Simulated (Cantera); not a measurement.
Thermodynamics of carbon deposition, reforming and gasification, feed C + CO2 + N2

Feed: 1 mol C, 0.096 mol CO2, 0.45 mol N2, at 1602 °C and 10.0 Torr.

These are equilibrium values from Cantera (NASA tables, ideal gas, pure condensed phases), not measurements of a reactor. Candidate condensed phases: C; 24 gas species. Rates play no part.

| Property | Result |
|---|---|
| x(N2) | 0.701 |
| x(CO) | 0.299 |
| n(C(graphite)) | 0.904 mol |
| gas amount | 0.6420 mol |
